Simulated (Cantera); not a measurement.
**Adiabatic ignition**

An adiabatic, constant-pressure homogeneous reactor starts with 2.12 % C2H4, 20.6 % O2, 77.3 % N2, equivalence ratio 0.31, at 1800 K and 1.01 bar.

Model: GRI-Mech 3.0 (53 species, 325 reactions), integrated in Cantera. GRI-Mech 3.0 was tuned for natural gas; its chemistry of ethylene as a main component is partial and can be far from experiment.

```
t (s)     T (K)   x C2H4   x O2     x C2H     x HCO    x H2O
--------  -----  -------  -----  --------  --------  -------
1.00e-6    1800   0.0212  0.206    <1e-12   7.06e-9  2.14e-8
2.78e-6    1800   0.0212  0.206  2.08e-11   3.80e-8  4.28e-7
7.74e-6    1800   0.0210  0.205   2.03e-9   1.10e-6  2.27e-5
2.15e-5    2107  3.30e-5  0.153   2.36e-7   1.05e-5   0.0312
6.00e-5    2177   <1e-12  0.135    <1e-12   7.16e-9   0.0311
0.000167   2280   <1e-12  0.135    <1e-12   2.72e-9   0.0331
0.000464   2391   <1e-12  0.137    <1e-12  6.61e-10   0.0362
0.00129    2446   <1e-12  0.138    <1e-12  2.23e-10   0.0380
0.00360    2448   <1e-12  0.138    <1e-12  1.99e-10   0.0381
0.0100     2442   <1e-12  0.136    <1e-12  1.88e-10   0.0382
0.0278     2432   <1e-12  0.133    <1e-12  1.72e-10   0.0384
0.0775     2426   <1e-12  0.132    <1e-12  1.62e-10   0.0385
0.216      2426   <1e-12  0.132    <1e-12  1.62e-10   0.0385
0.600      2426   <1e-12  0.132    <1e-12  1.62e-10   0.0385
```
x: mole fraction; the columns are a selection and need not sum to one.

```json
{
 "time_of_steepest_temperature_rise": "18.0 µs",
 "temperature at 0.600 s": "2426 K",
 "equilibrium_temperature": "2426 K",
 "x(C2H4) at 0.600 s": "<1e-12 (gas-phase equilibrium <1e-12)",
 "x(O2) at 0.600 s": "0.132 (gas-phase equilibrium 0.132)",
 "x(C2H) at 0.600 s": "<1e-12 (gas-phase equilibrium <1e-12)"
}
```
